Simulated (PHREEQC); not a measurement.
Part of a PHREEQC output (ion-association model, wateq4f.dat) (species under 1e-09 mol/kgw left out):

```
Initial solution 1.

-----------------------------Solution composition------------------------------

	Elements           Molality       Moles

	Na                1.020e-01   1.020e-01
	P                 5.260e-02   5.260e-02

----------------------------Description of solution----------------------------

                                       pH  =   8.005      Charge balance
                                       pe  =   4.000
                        Activity of water  =   0.997
                 Ionic strength (mol/kgw)  =   1.455e-01
                       Mass of water (kg)  =   1.000e+00
                 Total alkalinity (eq/kg)  =   4.940e-02
                       Temperature (°C)  =  25.00
                  Electrical balance (eq)  =  -3.423e-10
 Percent error, 100*(Cat-|An|)/(Cat+|An|)  =  -0.00
                               Iterations  =   7
                                  Total H  = 1.110682e+02
                                  Total O  = 5.571662e+01

----------------------------Distribution of species----------------------------

                                               Log       Log       Log    mole V
   Species          Molality    Activity  Molality  Activity     Gamma  cm³/mol

   OH-             1.379e-06   1.010e-06    -5.861    -5.996    -0.135     (0)
   H+              1.221e-08   9.889e-09    -7.913    -8.005    -0.091      0.00
   H2O             5.551e+01   9.974e-01     1.744    -0.001     0.000     18.07
Na            1.020e-01
   Na+             9.904e-02   7.536e-02    -1.004    -1.123    -0.119     (0)
   NaHPO4-         2.961e-03   2.267e-03    -2.529    -2.645    -0.116     (0)
P             5.260e-02
   HPO4-2          4.642e-02   1.543e-02    -1.333    -1.812    -0.478     (0)
   H2PO4-          3.210e-03   2.457e-03    -2.494    -2.610    -0.116     (0)
   NaHPO4-         2.961e-03   2.267e-03    -2.529    -2.645    -0.116     (0)
   PO4-3           8.387e-06   7.033e-07    -5.076    -6.153    -1.076     (0)
   H3PO4           3.460e-09   3.578e-09    -8.461    -8.446     0.015     (0)

------------------------------Saturation indices-------------------------------

  Phase               SI** log IAP   log K(298 K,   1 atm)

  H2(g)           -24.01    -27.16   -3.15  H2
  H2O(g)           -1.51     -0.00    1.51  H2O
  O2(g)           -35.17    -38.06   -2.89  O2

**For a gas, SI = log10(fugacity). Fugacity = pressure * phi / 1 atm.
  For ideal gases, phi = 1.
```

Problem. What share of the Na does its main species hold, and what mean charge does dissolved Na carry?

Solution. Na+ holds 97 % of the Na; over all its species the charge per Na is 0.94.

No solid was allowed to form. Species that the database lacks are ignored. H3PO4, which wateq4f.dat lacks, is added to it with the constant of phreeqc.dat. Rows of some solids may be left out of the saturation table. The pe isn't typed and stays at its default of 4, so the indices of metals, sulfur and redox gases mean little.
